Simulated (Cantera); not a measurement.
A perfectly stirred reactor is fed with 1.88 % C2H4, 8.43 % O2, 89.7 % N2, at 1400000 Pa; it is held at 1023 K, and followed from long to short residence time.

Cantera simulation using GRI-Mech 3.0 (53 species, 325 reactions); the numbers are that mechanism's predictions, not measurements. GRI-Mech 3.0 was tuned for natural gas; its chemistry of ethylene as a main component is partial and can be far from experiment. The pressure lies above the range GRI-Mech 3.0 was tuned for (to about 10 atm). The temperature is held fixed by assumption; the heat of reaction is taken as removed at once.

Question: Predict: x(C2H4) at τ = 0.520 s; x(O2) at τ = 0.520 s; x(CO) at τ = 0.520 s; x(N2O) at τ = 0.520 s; x(C2H4) at τ = 63.0 ms; x(O2) at τ = 63.0 ms; x(CO) at τ = 63.0 ms; x(N2O) at τ = 63.0 ms.

Answer: 
- x(C2H4) at τ = 0.520 s: 0.000387
- x(O2) at τ = 0.520 s: 0.0311
- x(CO) at τ = 0.520 s: 0.00403
- x(N2O) at τ = 0.520 s: 3.02e-7
- x(C2H4) at τ = 63.0 ms: 0.00138
- x(O2) at τ = 63.0 ms: 0.0377
- x(CO) at τ = 63.0 ms: 0.0106
- x(N2O) at τ = 63.0 ms: 8.56e-8
